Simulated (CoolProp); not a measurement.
n-dodecane at 443.2 K and 0.906 MPa flows at 3.8 m/s in a round tube of 25 mm bore and 45 µm roughness, fully developed (64/Re and Nu = 3.66 if laminar; Colebrook and Gnielinski if turbulent). Each further row changes one setting.

Model: reference Helmholtz-energy equation of state, Lemmon 2004, in CoolProp. It is a short technical equation, of lower accuracy than the large ones.

```csv
case,Reynolds number,Darcy friction factor,pressure drop (Pa/m),heat-transfer coefficient (W/(m² K)),mass flow (kg/h)
as stated,215000,0.0237,4350,6710,…
velocity 7.6 m/s,431000,0.0232,…,…,…
diameter 50 mm,431000,…,1830,5980,…
```

Complete the blanks.


- as stated, mass flow (kg/h): 4270
- velocity 7.6 m/s, pressure drop (Pa/m): 17100
- velocity 7.6 m/s, heat-transfer coefficient (W/(m² K)): 13300
- velocity 7.6 m/s, mass flow (kg/h): 8550
- diameter 50 mm, Darcy friction factor: 0.0199
- diameter 50 mm, mass flow (kg/h): 17100

Viscosity comes from a separate model (Huber 2004). Thermal conductivity comes from a separate model (Huber 2004).
